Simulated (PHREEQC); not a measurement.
Solution (25 °C): 0.0032 mol/kgw BaCl2, 0.00039 mol/kgw Na2SO4 and 6.6e-06 mol/kgw H4SiO4. Closed to the air; pH follows from the charge balance.

Equilibrium calculation in PHREEQC: ion-association model, phreeqc.dat.

No solid was allowed to form.

Q: Order these S species by the share of S that they hold, largest first: NaSO4-, BaSO4, SO4-2.

A: SO4-2 (60 %), BaSO4 (40 %), NaSO4- (0.16 %)

The pH is 6.98 and the ionic strength 0.0101 mol/kgw. Examples of supersaturated solids here: Barite. Others may be too.
